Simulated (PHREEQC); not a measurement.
Part of a PHREEQC output (ion-association model, phreeqc.dat) (species under 1e-09 mol/kgw left out):

```
Initial solution 1.

-----------------------------Solution composition------------------------------

	Elements           Molality       Moles

	Ca                1.100e-01   1.100e-01
	Cl                2.200e-01   2.200e-01
	F                 6.000e-05   6.000e-05
	Mg                9.700e-04   9.700e-04
	N(-3)             6.000e-05   6.000e-05
	S(6)              9.700e-04   9.700e-04

----------------------------Description of solution----------------------------

                                       pH  =   6.747      Charge balance
                                       pe  =   4.000
    Specific Conductance (µS/cm,  25°C)  = 19964
                        Density (g/cm³)  =   1.00711
                               Volume (L)  =   1.00518
                        Activity of water  =   0.994
                 Ionic strength (mol/kgw)  =   3.318e-01
                       Mass of water (kg)  =   1.000e+00
                 Total alkalinity (eq/kg)  =  -7.902e-18
                       Temperature (°C)  =  25.00
                  Electrical balance (eq)  =  -8.328e-13
 Percent error, 100*(Cat-|An|)/(Cat+|An|)  =  -0.00
                               Iterations  =   5
                                  Total H  = 1.110127e+02
                                  Total O  = 5.551010e+01

----------------------------Distribution of species----------------------------

                                               Log       Log       Log    mole V
   Species          Molality    Activity  Molality  Activity     Gamma  cm³/mol

   H+              2.299e-07   1.790e-07    -6.638    -6.747    -0.109      0.00
   OH-             8.447e-08   5.623e-08    -7.073    -7.250    -0.177     -3.23
   H2O             5.551e+01   9.944e-01     1.744    -0.002     0.000     18.07
Ca            1.100e-01
   Ca+2            1.095e-01   3.092e-02    -0.961    -1.510    -0.549    -17.02
   CaSO4           5.313e-04   5.734e-04    -3.275    -3.242     0.033      7.50
   CaOH+           3.895e-08   2.850e-08    -7.409    -7.545    -0.136     (0)
Cl            2.200e-01
   Cl-             2.200e-01   1.492e-01    -0.658    -0.826    -0.169     18.57
F             6.000e-05
   F-              5.888e-05   3.919e-05    -4.230    -4.407    -0.177     -0.80
   MgF+            1.111e-06   7.709e-07    -5.954    -6.113    -0.159    -10.31
   HF              9.747e-09   1.052e-08    -8.011    -7.978     0.033     12.50
Mg            9.700e-04
   Mg+2            9.621e-04   2.977e-04    -3.017    -3.526    -0.509    -20.74
   MgSO4           6.743e-06   7.278e-06    -5.171    -5.138     0.033      5.84
   MgF+            1.111e-06   7.709e-07    -5.954    -6.113    -0.159    -10.31
   MgOH+           8.132e-09   6.004e-09    -8.090    -8.222    -0.132     (0)
N(-3)         6.000e-05
   NH4+            5.982e-05   3.779e-05    -4.223    -4.423    -0.199     18.32
   NH3             1.115e-07   1.203e-07    -6.953    -6.920     0.033     24.42
   NH4SO4-         6.940e-08   5.078e-08    -7.159    -7.294    -0.136     38.92
S(6)          9.700e-04
   CaSO4           5.313e-04   5.734e-04    -3.275    -3.242     0.033      7.50
   SO4-2           4.319e-04   1.043e-04    -3.365    -3.982    -0.617     16.57
   MgSO4           6.743e-06   7.278e-06    -5.171    -5.138     0.033      5.84
   NH4SO4-         6.940e-08   5.078e-08    -7.159    -7.294    -0.136     38.92
   HSO4-           2.480e-09   1.815e-09    -8.605    -8.741    -0.136     40.76

------------------------------Saturation indices-------------------------------

  Phase               SI** log IAP   log K(298 K,   1 atm)

  Fluorite          0.28    -10.32  -10.60  CaF2
  Gypsum           -0.92     -5.50   -4.58  CaSO4:2H2O
  H2(g)           -21.54    -24.64   -3.10  H2
  H2O(g)           -1.51     -0.00    1.50  H2O
  NH3(g)           -8.72     -6.92    1.80  NH3
  O2(g)           -40.20    -43.10   -2.89  O2

**For a gas, SI = log10(fugacity). Fugacity = pressure * phi / 1 atm.
  For ideal gases, phi = 1.
```

**Question.** What share of the F does its main species hold, and what mean charge does dissolved F carry?

**Answer.** F- holds 98 % of the F; over all its species the charge per F is -0.96.

No solid was allowed to form. The solution is supersaturated, for example in Fluorite, so a real one may precipitate; this is no full list. Rows of some solids may be left out of the saturation table. The pe isn't typed and stays at its default of 4, so the indices of metals, sulfur and redox gases mean little.
